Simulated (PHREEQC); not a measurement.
Part of a PHREEQC output (ion-association model with all activity coefficients set to 1, phreeqc.dat) (species under 1e-09 mol/kgw left out):

```
Initial solution 1.

-----------------------------Solution composition------------------------------

	Elements           Molality       Moles

	Br                7.600e-01   7.600e-01
	K                 3.600e-02   3.600e-02
	Na                7.600e-01   7.600e-01
	S(6)              1.800e-02   1.800e-02
	Si                5.700e-04   5.700e-04

----------------------------Description of solution----------------------------

                                       pH  =   6.488      Charge balance
                                       pe  =   4.000
    Specific Conductance (µS/cm,  38°C)  = 84332
                        Density (g/cm³)  =   1.05246
                               Volume (L)  =   1.02748
                        Activity of water  =   0.973
                 Ionic strength (mol/kgw)  =   7.847e-01
                       Mass of water (kg)  =   1.000e+00
                 Total alkalinity (eq/kg)  =   2.301e-17
                       Temperature (°C)  =  38.00
                  Electrical balance (eq)  =  -4.684e-17
 Percent error, 100*(Cat-|An|)/(Cat+|An|)  =  -0.00
                               Iterations  =   4
                                  Total H  = 1.110147e+02
                                  Total O  = 5.558050e+01

----------------------------Distribution of species----------------------------

                                               Log       Log       Log    mole V
   Species          Molality    Activity  Molality  Activity     Gamma  cm³/mol

   H+              3.252e-07   3.252e-07    -6.488    -6.488    -0.000      0.00
   OH-             7.676e-08   7.676e-08    -7.115    -7.115    -0.000     -2.04
   H2O             5.551e+01   9.735e-01     1.744    -0.012     0.000     18.14
Br            7.600e-01
   Br-             7.600e-01   7.600e-01    -0.119    -0.119    -0.000     25.77
K             3.600e-02
   K+              3.497e-02   3.497e-02    -1.456    -1.456    -0.000     10.07
   KSO4-           1.027e-03   1.027e-03    -2.989    -2.989    -0.000     35.22
Na            7.600e-01
   Na+             7.464e-01   7.464e-01    -0.127    -0.127    -0.000      0.05
   NaSO4-          1.361e-02   1.361e-02    -1.866    -1.866    -0.000     21.63
S(6)          1.800e-02
   NaSO4-          1.361e-02   1.361e-02    -1.866    -1.866    -0.000     21.63
   SO4-2           3.362e-03   3.362e-03    -2.473    -2.473    -0.000     19.31
   KSO4-           1.027e-03   1.027e-03    -2.989    -2.989    -0.000     35.22
   HSO4-           1.432e-07   1.432e-07    -6.844    -6.844    -0.000     41.75
Si            5.700e-04
   H4SiO4          5.696e-04   5.696e-04    -3.244    -3.244     0.000     51.15
   H3SiO4-         3.916e-07   3.916e-07    -6.407    -6.407    -0.000     29.05

------------------------------Saturation indices-------------------------------

  Phase               SI** log IAP   log K(311 K,   1 atm)

  Chalcedony        0.19     -3.22   -3.41  SiO2
  H2(g)           -21.05    -24.18   -3.13  H2
  H2O(g)           -1.20     -0.01    1.18  H2O
  O2(g)           -37.05    -40.02   -2.97  O2
  Quartz            0.58     -3.22   -3.80  SiO2
  SiO2(a)          -0.61     -3.22   -2.61  SiO2

**For a gas, SI = log10(fugacity). Fugacity = pressure * phi / 1 atm.
  For ideal gases, phi = 1.
```

Q: What share of the S does its main species hold, and what mean charge does dissolved S carry?

A: NaSO4- holds 76 % of the S; over all its species the charge per S is -1.19.

No solid was allowed to form. Examples of supersaturated solids here: Quartz (slow to form), Chalcedony (slow to form). Others may be too. Caution: at this ionic strength the ion-association model is outside its range; a Pitzer model would be the better tool where its parameters exist. Away from 25 °C the constants follow the database's enthalpies or fits; those with neither stay at their 25 °C values. Rows of some solids may be left out of the saturation table. The pe isn't typed and stays at its default of 4, so the indices of metals, sulfur and redox gases mean little. Solids whose constants lack an enthalpy keep their 25 °C log K in the table.
